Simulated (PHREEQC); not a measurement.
Predominance of Fe at 25 °C: total Fe 3e-07 mol/kgw, in an inert sodium salt; pH is set by adding NaOH or an inert acid, and the ionic strength runs from 0.0010 to 0.020 mol/kgw over the map. No CO2 enters from the air. The second axis is log10 of total F in mol/kgw; Fe is present as Fe(3), under 0.21 atm of O2. Only these solids could form: Goethite.  Each point names the form that holds most of the Fe.

Computed with PHREEQC (ion-association model, wateq4f.dat).

```
log total F | pH from 2 to 12 in steps of 0.83
  -2.6 | 3 5 5 1 1 1 1 1 1 1 1 1 1
 -2.93 | 3 3 1 1 1 1 1 1 1 1 1 1 1
 -3.27 | 4 3 1 1 1 1 1 1 1 1 1 1 1
  -3.6 | 4 3 1 1 1 1 1 1 1 1 1 1 1
 -3.93 | 4 1 1 1 1 1 1 1 1 1 1 1 1
 -4.27 | 4 1 1 1 1 1 1 1 1 1 1 1 1
  -4.6 | 4 1 1 1 1 1 1 1 1 1 1 1 1
 -4.93 | 2 1 1 1 1 1 1 1 1 1 1 1 1
 -5.27 | 2 1 1 1 1 1 1 1 1 1 1 1 1
  -5.6 | 2 1 1 1 1 1 1 1 1 1 1 1 1
 -5.93 | 2 1 1 1 1 1 1 1 1 1 1 1 1
 -6.27 | 2 1 1 1 1 1 1 1 1 1 1 1 1
  -6.6 | 2 1 1 1 1 1 1 1 1 1 1 1 1
```

Key: 1 = Goethite (solid), 2 = Fe+3, 3 = FeF2+, 4 = FeF+2, 5 = FeF3 (aq).

Phases and species missing from the database can't appear, and slow reactions may keep a real system off this map. Fluoro complexes past AlF4- and FeF3 are missing from the database.
